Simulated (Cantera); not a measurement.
Cantera run:

```python
import numpy as np
import cantera as ct

gas_names = """
    C CH CH2 CH3 CH2OH CH3O CH4 CH3OH CO CO2 COOH C2 C2H CHCO,ketyl C2H2,acetylene C2H2,vinylidene
    CH2CO,ketene C2H3,vinyl CH3CO,acetyl C2H4 C2H4O,ethylen CH3CHO,ethanal CH3COOH (HCOOH)2 C2H5 C2H6
    CH3OCH3 C2H5OH C2O C3 C3H3,propargyl C3H4,allene C3H4,propyne C3H4,cyclo- C3H5,allyl C3H6,propylene
    C3H6,cyclo- C3H6O C3H7,n-propyl C3H7,i-propyl C3H8 C3H8O,1propanol C3H8O,2propanol C3O2 C4 C4H2
    C4H4,1,3-cyclo- C4H6,butadiene C4H6,2-butyne C4H6,cyclo- C4H8,1-butene C4H8,cis2-buten
    C4H8,tr2-butene C4H8,isobutene C4H8,cyclo- (CH3COOH)2 C4H9,n-butyl C4H9,i-butyl C4H9,s-butyl
    C4H9,t-butyl C4H10,isobutane C4H10,n-butane C5 C5H6,1,3cyclo- C5H8,cyclo- C5H10,1-pentene
    C5H10,cyclo- C5H11,pentyl C5H11,t-pentyl C5H12,n-pentane C5H12,i-pentane CH3C(CH3)2CH3 C6H2
    C6H5,phenyl C6H5O,phenoxy C6H6 C6H5OH,phenol C6H10,cyclo- C6H12,1-hexene C6H12,cyclo- C6H13,n-hexyl
    C7H7,benzyl C7H8 C7H8O,cresol C7H14,1-heptene C7H15,n-heptyl C7H16,n-heptane C8H8,styrene
    C8H10,ethylbenz C8H16,1-octene C8H17,n-octyl C8H18,isooctane C8H18,n-octane C9H19,n-nonyl
    C10H8,naphthale C10H21,n-decyl C12H9,o-bipheny C12H10,bipheny H HCO HO2 H2 HCHO,formaldehy HCOOH H2O
    H2O2 O OH O2 O3 Si SiC SiC2 SiC4H12 SiH SiH2 SiH3 SiH4 SiO SiO2 Si2 Si2C Si3
""".split()
cond_names = """
    C(gr) C6H6(L) C7H8(L) C8H18(L),n-octa H2O(s) H2O(L) Si(cr) Si(L) SiC(b) SiO2(Lqz) SiO2(hqz) SiO2(L)
""".split()


def load(file, names, dense=False):
    # The tables refer to 1 bar. Condensed volumes are neglected.
    table = {s.name: s for s in ct.Species.list_from_file(file)}
    out = []
    for n in names:
        d = dict(table[n].input_data)
        d["thermo"] = dict(d["thermo"], **{"reference-pressure": 1e5})
        if dense:
            d["equation-of-state"] = {"model": "constant-volume", "density": "1e6 g/cm^3"}
        out.append(ct.Species.from_dict(d))
    return out


gas = ct.Solution(thermo="ideal-gas", species=load("nasa_gas.yaml", gas_names))
cond = {s.name: ct.Solution(thermo="fixed-stoichiometry", species=[s], name=s.name)
        for s in load("nasa_condensed.yaml", cond_names, dense=True)}
atoms = {
    'SiC': {'Si': 1, 'C': 1},
    'CO2': {'C': 1, 'O': 2},
    'H2': {'H': 2},
}
top_T = {'C(gr)': 4500, 'SiC(b)': 3050}  # K; cautious upper limits of use, not melting points


def equilibrate(T, P, feed):
    n = {}
    for name, mol in feed.items():
        for a, k in atoms[name].items():
            n[a] = n.get(a, 0.0) + k * mol
    gas.TPX = T, P, n
    mass = sum(n.values()) * gas.mean_molecular_weight
    gas.equilibrate("TP")
    valid = [c for c in cond.values() if c.min_temp <= T <= top_T.get(c.name, c.max_temp)]
    mix = ct.Mixture([(gas, mass / gas.mean_molecular_weight)] + [(c, 0.0) for c in valid])
    mix.T, mix.P = T, P
    mix.equilibrate("TP", solver="vcs", rtol=1e-11, max_steps=5000)
    return mix


results = []
P = 1000  # Pa
for T in [1200, 1275, 1350, 1425, 1500, 1575, 1650, 1725, 1800, 1875, 1950, 2025]:
    for m in [0.015, 0.038, 0.095, 0.24, 0.59, 1.5, 3.7]:
        feed = {'SiC': 1, 'CO2': m, 'H2': 4.6}  # mol
        mix = equilibrate(T, P, feed)
        results.append((T, P, feed, dict(zip(mix.species_names, mix.species_moles))))

for T, P, feed, n in results:
    print(f"{T:7g} {feed['CO2']:10.4g}  " + (" + ".join(c for c in cond_names if n.get(c, 0) > 1e-12) or "gas only"))
```

Result:

```
   1200      0.015  SiC(b) + SiO2(hqz)
   1200      0.038  C(gr) + SiC(b) + SiO2(hqz)
   1200      0.095  C(gr) + SiC(b) + SiO2(hqz)
   1200       0.24  C(gr) + SiC(b) + SiO2(hqz)
   1200       0.59  C(gr) + SiC(b) + SiO2(hqz)
   1200        1.5  C(gr) + SiO2(hqz)
   1200        3.7  SiO2(hqz)
   1275      0.015  SiC(b) + SiO2(hqz)
   1275      0.038  SiC(b) + SiO2(hqz)
   1275      0.095  SiC(b) + SiO2(hqz)
   1275       0.24  C(gr) + SiC(b) + SiO2(hqz)
   1275       0.59  C(gr) + SiC(b) + SiO2(hqz)
   1275        1.5  C(gr) + SiO2(hqz)
   1275        3.7  SiO2(hqz)
   1350      0.015  SiC(b) + SiO2(hqz)
   1350      0.038  SiC(b) + SiO2(hqz)
   1350      0.095  SiC(b) + SiO2(hqz)
   1350       0.24  SiC(b) + SiO2(hqz)
   1350       0.59  SiC(b) + SiO2(hqz)
   1350        1.5  C(gr) + SiO2(hqz)
   1350        3.7  SiO2(hqz)
   1425      0.015  SiC(b)
   1425      0.038  SiC(b) + SiO2(hqz)
   1425      0.095  SiC(b) + SiO2(hqz)
   1425       0.24  SiC(b) + SiO2(hqz)
   1425       0.59  SiC(b) + SiO2(hqz)
   1425        1.5  SiC(b) + SiO2(hqz)
   1425        3.7  SiO2(hqz)
   1500      0.015  SiC(b)
   1500      0.038  SiC(b)
   1500      0.095  SiC(b)
   1500       0.24  SiC(b) + SiO2(hqz)
   1500       0.59  SiC(b) + SiO2(hqz)
   1500        1.5  SiC(b) + SiO2(hqz)
   1500        3.7  SiO2(hqz)
   1575      0.015  SiC(b)
   1575      0.038  SiC(b)
   1575      0.095  SiC(b)
   1575       0.24  SiC(b)
   1575       0.59  SiC(b)
   1575        1.5  SiC(b) + SiO2(hqz)
   1575        3.7  SiO2(hqz)
   1650      0.015  SiC(b)
   1650      0.038  SiC(b)
   1650      0.095  SiC(b)
   1650       0.24  SiC(b)
   1650       0.59  SiC(b)
   1650        1.5  SiC(b)
   1650        3.7  SiO2(hqz)
   1725      0.015  SiC(b)
   1725      0.038  SiC(b)
   1725      0.095  SiC(b)
   1725       0.24  SiC(b)
   1725       0.59  SiC(b)
   1725        1.5  SiC(b)
   1725        3.7  SiO2(L)
   1800      0.015  SiC(b)
   1800      0.038  SiC(b)
   1800      0.095  SiC(b)
   1800       0.24  SiC(b)
   1800       0.59  SiC(b)
   1800        1.5  SiC(b)
   1800        3.7  SiO2(L)
   1875      0.015  SiC(b)
   1875      0.038  SiC(b)
   1875      0.095  SiC(b)
   1875       0.24  SiC(b)
   1875       0.59  SiC(b)
   1875        1.5  SiC(b)
   1875        3.7  SiO2(L)
   1950      0.015  SiC(b)
   1950      0.038  SiC(b)
   1950      0.095  SiC(b)
   1950       0.24  SiC(b)
   1950       0.59  SiC(b)
   1950        1.5  SiC(b)
   1950        3.7  SiO2(L)
   2025      0.015  SiC(b)
   2025      0.038  SiC(b)
   2025      0.095  SiC(b)
   2025       0.24  SiC(b)
   2025       0.59  SiC(b)
   2025        1.5  SiC(b)
   2025        3.7  SiO2(L)
```

Equilibrium computed with Cantera from the NASA thermochemical tables; the gas is ideal and each condensed phase is pure. Mutual solubility and eutectic melting of coexisting phases are not modelled. The tables hold silica as quartz up to 1696 K and as liquid above; real silica turns to tridymite and cristobalite and melts near 1996 K.
